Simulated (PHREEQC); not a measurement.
2.4 g of hydrous ferric oxide (600 m²/g; 0.2 weak and 0.005 strong sites per Fe, Dzombak-Morel constants, diffuse double layer) in 1 kg of water with 0.05 mol/kgw of an inert sodium salt and 0.00091 mol NaAsO2, at 25 °C; the pH is set by adding NaOH or the inert anion's acid. The system is closed to oxygen. No CO2 enters from the air. Precipitation was switched off in this run.

Base run: PHREEQC, ion-association model, wateq4f.dat. Each further column changes one thing. The table gives surface potential ψ (mV).

```tsv
pH	base	background salt from 0.05 to 0.005 mol/kgw	oxide from 2.4 to 12 g/kgw	0.0073 mol/kgw Na2HAsO4 added
3	159	200	162	…
3.5	157	195	160	…
4	152	184	155	7
4.5	143	170	145	-3
5	130	153	132	-17
5.5	114	133	117	-33
6	96	111	98	-50
6.5	76	87	…	-66
7	54	61	55	-80
7.5	30	34	31	-90
8	5	6	6	-96
8.5	-19	…	-20	…
9	-44	-49	…	-108
```

Problem. Some entries are withheld; supply them.

Solution. 
- 3, 0.0073 mol/kgw Na2HAsO4 added: 15
- 3.5, 0.0073 mol/kgw Na2HAsO4 added: 13
- 6.5, oxide from 2.4 to 12 g/kgw: 78
- 8.5, background salt from 0.05 to 0.005 mol/kgw: -22
- 8.5, 0.0073 mol/kgw Na2HAsO4 added: -100
- 9, oxide from 2.4 to 12 g/kgw: -45

The oxide is taken as insoluble; below pH 4 it would dissolve.
